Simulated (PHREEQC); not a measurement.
Part of a PHREEQC output (ion-association model, phreeqc.dat) (species under 1e-09 mol/kgw left out):

```
Initial solution 1.

-----------------------------Solution composition------------------------------

	Elements           Molality       Moles

	K                 2.400e-04   2.400e-04
	N(-3)             2.800e-02   2.800e-02
	P                 2.400e-04   2.400e-04
	Si                3.300e-05   3.300e-05

----------------------------Description of solution----------------------------

                                       pH  =   9.349      Charge balance
                                       pe  =   4.000
    Specific Conductance (µS/cm,  80°C)  = 548
                        Density (g/cm³)  =   0.97165
                               Volume (L)  =   1.02971
                        Activity of water  =   1.000
                 Ionic strength (mol/kgw)  =   1.342e-03
                       Mass of water (kg)  =   1.000e+00
                 Total alkalinity (eq/kg)  =   2.800e-02
                       Temperature (°C)  =  80.00
                  Electrical balance (eq)  =   1.232e-14
 Percent error, 100*(Cat-|An|)/(Cat+|An|)  =   0.00
                               Iterations  =   8
                                  Total H  = 1.110983e+02
                                  Total O  = 5.550791e+01

----------------------------Distribution of species----------------------------

                                               Log       Log       Log    mole V
   Species          Molality    Activity  Molality  Activity     Gamma  cm³/mol

   OH-             6.028e-04   5.756e-04    -3.220    -3.240    -0.020     -4.65
   H2O             5.551e+01   9.995e-01     1.744    -0.000     0.000     18.54
K             2.400e-04
   K+              2.399e-04   2.291e-04    -3.620    -3.640    -0.020      9.93
   KHPO4-          9.276e-08   8.867e-08    -7.033    -7.052    -0.020     35.29
N(-3)         2.800e-02
   NH3             2.714e-02   2.715e-02    -1.566    -1.566     0.000     24.35
   NH4+            8.615e-04   8.222e-04    -3.065    -3.085    -0.020     17.89
P             2.400e-04
   HPO4-2          2.380e-04   1.985e-04    -3.623    -3.702    -0.079      2.73
   H2PO4-          1.154e-06   1.103e-06    -5.938    -5.957    -0.020     31.33
   PO4-3           7.642e-07   5.056e-07    -6.117    -6.296    -0.179    -30.96
   KHPO4-          9.276e-08   8.867e-08    -7.033    -7.052    -0.020     35.29
Si            3.300e-05
   H3SiO4-         1.904e-05   1.819e-05    -4.720    -4.740    -0.020     27.36
   H4SiO4          1.391e-05   1.392e-05    -4.857    -4.856     0.000     49.37
   H2SiO4-2        4.416e-08   3.686e-08    -7.355    -7.433    -0.078     (0)

------------------------------Saturation indices-------------------------------

  Phase               SI** log IAP   log K(353 K,   1 atm)

  Chalcedony       -1.84     -4.86   -3.01  SiO2
  H2(g)           -26.92    -30.05   -3.13  H2
  H2O(g)           -0.33     -0.00    0.33  H2O
  NH3(g)           -2.43     -1.57    0.86  NH3
  O2(g)           -14.19    -17.30   -3.11  O2
  Quartz           -1.56     -4.86   -3.30  SiO2
  SiO2(a)          -2.53     -4.86   -2.33  SiO2

**For a gas, SI = log10(fugacity). Fugacity = pressure * phi / 1 atm.
  For ideal gases, phi = 1.
```

**Question.** What share of the Si does its main species hold, and what mean charge does dissolved Si carry?

**Answer.** H3SiO4- holds 58 % of the Si; over all its species the charge per Si is -0.58.

No solid was allowed to form. Complexes and solids missing from the database can't appear. Away from 25 °C the constants follow the database's enthalpies or fits; those with neither stay at their 25 °C values. Rows of some solids may be left out of the saturation table. The pe isn't typed and stays at its default of 4, so the indices of metals, sulfur and redox gases mean little. Solids whose constants lack an enthalpy keep their 25 °C log K in the table.
